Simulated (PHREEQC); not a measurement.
PHREEQC input (ion-association model, phreeqc.dat):

```
SOLUTION 1
  temp 25
  units mol/kgw
  pH 7 charge
  S(6) 0.01381
  Cu(2) 0.00081
END
```

Output (species under 1e-08 mol/kgw left out):

```
Initial solution 1.

-----------------------------Solution composition------------------------------

	Elements           Molality       Moles

	Cu(2)             8.100e-04   8.100e-04
	S(6)              1.381e-02   1.381e-02

----------------------------Description of solution----------------------------

                                       pH  =   1.776      Charge balance
                                       pe  =   4.000
    Specific Conductance (µS/cm,  25°C)  = 7214
                        Density (g/cm³)  =   0.99808
                               Volume (L)  =   1.00333
                        Activity of water  =   0.999
                 Ionic strength (mol/kgw)  =   2.752e-02
                       Mass of water (kg)  =   1.000e+00
                 Total alkalinity (eq/kg)  =  -2.600e-02
                       Temperature (°C)  =  25.00
                  Electrical balance (eq)  =  -2.380e-12
 Percent error, 100*(Cat-|An|)/(Cat+|An|)  =  -0.00
                               Iterations  =   9
                                  Total H  = 1.110384e+02
                                  Total O  = 5.556146e+01

----------------------------Distribution of species----------------------------

                                               Log       Log       Log    mole V
   Species          Molality    Activity  Molality  Activity     Gamma  cm³/mol

   H+              1.911e-02   1.677e-02    -1.719    -1.776    -0.057      0.00
   H2O             5.551e+01   9.994e-01     1.744    -0.000     0.000     18.07
Cu(2)         8.100e-04
   Cu+2            5.755e-04   3.199e-04    -3.240    -3.495    -0.255    -26.24
   CuSO4           2.345e-04   2.360e-04    -3.630    -3.627     0.003     13.09
S(6)          1.381e-02
   HSO4-           6.893e-03   5.889e-03    -2.162    -2.230    -0.068     40.40
   SO4-2           6.682e-03   3.613e-03    -2.175    -2.442    -0.267     15.02
   CuSO4           2.345e-04   2.360e-04    -3.630    -3.627     0.003     13.09

------------------------------Saturation indices-------------------------------

  Phase               SI** log IAP   log K(298 K,   1 atm)

  H2(g)           -11.60    -14.70   -3.10  H2
  H2O(g)           -1.50     -0.00    1.50  H2O
  O2(g)           -60.09    -62.98   -2.89  O2

**For a gas, SI = log10(fugacity). Fugacity = pressure * phi / 1 atm.
  For ideal gases, phi = 1.
```

This is a speciation only: nothing precipitates in the calculation. Rows of some solids may be left out of the saturation table. The pe isn't typed and stays at its default of 4, so the indices of metals, sulfur and redox gases mean little.
